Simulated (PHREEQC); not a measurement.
Part of a PHREEQC output (ion-association model, phreeqc.dat) (species under 1e-09 mol/kgw left out):

```
Initial solution 1.

-----------------------------Solution composition------------------------------

	Elements           Molality       Moles

	C(4)              1.001e-05   1.001e-05  Equilibrium with CO2(g)
	Cl                4.800e-02   4.800e-02
	Cu(2)             1.320e-01   1.320e-01
	N(5)              8.900e-03   8.900e-03
	Na                4.800e-02   4.800e-02
	S(6)              1.320e-01   1.320e-01

----------------------------Description of solution----------------------------

                                       pH  =   2.576      Charge balance
                                       pe  =   4.000
    Specific Conductance (µS/cm,  25°C)  = 16070
                        Density (g/cm³)  =   1.01999
                               Volume (L)  =   1.00436
                        Activity of water  =   0.995
                 Ionic strength (mol/kgw)  =   3.262e-01
                       Mass of water (kg)  =   1.000e+00
                 Total alkalinity (eq/kg)  =  -8.900e-03
                       Total CO2 (mol/kg)  =   1.001e-05
                       Temperature (°C)  =  25.00
                  Electrical balance (eq)  =  -9.029e-12
 Percent error, 100*(Cat-|An|)/(Cat+|An|)  =  -0.00
                               Iterations  =  10
                                  Total H  = 1.110213e+02
                                  Total O  = 5.606094e+01

----------------------------Distribution of species----------------------------

                                               Log       Log       Log    mole V
   Species          Molality    Activity  Molality  Activity     Gamma  cm³/mol

   H+              3.408e-03   2.656e-03    -2.467    -2.576    -0.108      0.00
   H2O             5.551e+01   9.948e-01     1.744    -0.002     0.000     18.07
C(4)          1.001e-05
   CO2             9.982e-06   1.076e-05    -5.001    -4.968     0.033     34.43
   CuHCO3+         2.453e-08   1.796e-08    -7.610    -7.746    -0.135     (0)
   HCO3-           2.502e-09   1.793e-09    -8.602    -8.746    -0.145     25.94
Cl            4.800e-02
   Cl-             4.551e-02   3.093e-02    -1.342    -1.510    -0.168     18.57
   CuCl+           2.440e-03   1.664e-03    -2.613    -2.779    -0.166      1.35
   CuCl2           2.563e-05   2.763e-05    -4.591    -4.559     0.033     31.02
   CuCl3-          4.448e-09   3.032e-09    -8.352    -8.518    -0.166     (0)
Cu(2)         1.320e-01
   Cu+2            7.060e-02   1.998e-02    -1.151    -1.699    -0.548    -25.60
   CuSO4           5.893e-02   6.353e-02    -1.230    -1.197     0.033     13.09
   CuCl+           2.440e-03   1.664e-03    -2.613    -2.779    -0.166      1.35
   CuCl2           2.563e-05   2.763e-05    -4.591    -4.559     0.033     31.02
   CuOH+           1.098e-07   7.486e-08    -6.959    -7.126    -0.166     (0)
   CuHCO3+         2.453e-08   1.796e-08    -7.610    -7.746    -0.135     (0)
   Cu2(OH)2+2      8.541e-09   2.452e-09    -8.069    -8.610    -0.542     (0)
   CuCl3-          4.448e-09   3.032e-09    -8.352    -8.518    -0.166     (0)
N(5)          8.900e-03
   NO3-            8.900e-03   5.794e-03    -2.051    -2.237    -0.186     30.03
Na            4.800e-02
   Na+             4.448e-02   3.235e-02    -1.352    -1.490    -0.138     -0.79
   NaSO4-          3.523e-03   2.525e-03    -2.453    -2.598    -0.145     18.75
S(6)          1.320e-01
   SO4-2           6.405e-02   1.557e-02    -1.193    -1.808    -0.614     16.55
   CuSO4           5.893e-02   6.353e-02    -1.230    -1.197     0.033     13.09
   HSO4-           5.492e-03   4.020e-03    -2.260    -2.396    -0.135     40.76
   NaSO4-          3.523e-03   2.525e-03    -2.453    -2.598    -0.145     18.75

------------------------------Saturation indices-------------------------------

  Phase               SI** log IAP   log K(298 K,   1 atm)

  CO2(g)           -3.50     -4.97   -1.47  CO2	 Pressure   0.0 atm, phi 1.000
  H2(g)           -13.20    -16.30   -3.10  H2
  H2O(g)           -1.51     -0.00    1.50  H2O
  Halite           -4.57     -3.00    1.57  NaCl
  O2(g)           -56.89    -59.78   -2.89  O2

**For a gas, SI = log10(fugacity). Fugacity = pressure * phi / 1 atm.
  For ideal gases, phi = 1.
```

What share of the Cl does its main species hold, and what mean charge does dissolved Cl carry?

Cl- holds 95 % of the Cl; over all its species the charge per Cl is -0.90.

No solid was allowed to form. Rows of some solids may be left out of the saturation table. The pe isn't typed and stays at its default of 4, so the indices of metals, sulfur and redox gases mean little.
